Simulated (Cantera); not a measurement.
Source: NASA polynomial tables (part measured, part estimated), evaluated in Cantera. Values are per mole of reaction as written; species without (g) are pure solids or liquids, kept so even where they would boil at 1 bar. TiO: taken at fixed stoichiometry.

2 Cl₂(g) + TiO → O(g) + TiCl₄, with ΔH° = -12.2 kJ and ΔS° = -67.1 J/K at 300 K.

Problem. How far is the shortcut ΔG° ≈ ΔH°(300 K) − T·ΔS°(300 K) from the full temperature-dependent value at 498, 523, 548 K?

Solution. 
| T (K) | shortcut (kJ) | full (kJ) | difference (kJ) | difference in log10 K |
|---|---|---|---|---|
| 498 | 21.2 | 18.2 | 3.0 | -0.31 |
| 523 | 22.9 | 19.2 | 3.7 | -0.37 |
| 548 | 24.6 | 20.1 | 4.4 | -0.42 |
The shortcut ignores the heat-capacity change of the reaction.
